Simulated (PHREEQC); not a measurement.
Dissolve 1.7 mmol/kgw NaHSO4 and 4.1 mmol/kgw (NH4)2CO3 at 20 °C. Closed to the air; pH follows from the charge balance.

Computed with PHREEQC (ion-association model, wateq4f.dat).

```
quantity                   before    after
------------------------  -------  -------
pH                           9.01     9.78
ionic strength (mol/kgw)  0.00945  0.00692
```

Question: What was changed between the two runs?
(A) NaHSO4 replaced by Na2SiO3 at the same molality
(B) temperature from 20 to 40 °C
(C) temperature from 20 to 80 °C
(D) 0.0081 mol/kgw NH4F added
(E) 0.00073 mol/kgw H3AsO3 added

Answer: A, NaHSO4 replaced by Na2SiO3 at the same molality

No solid was allowed to form. Some of these states are supersaturated (in Quartz (slow to form), Chalcedony (slow to form), for instance).
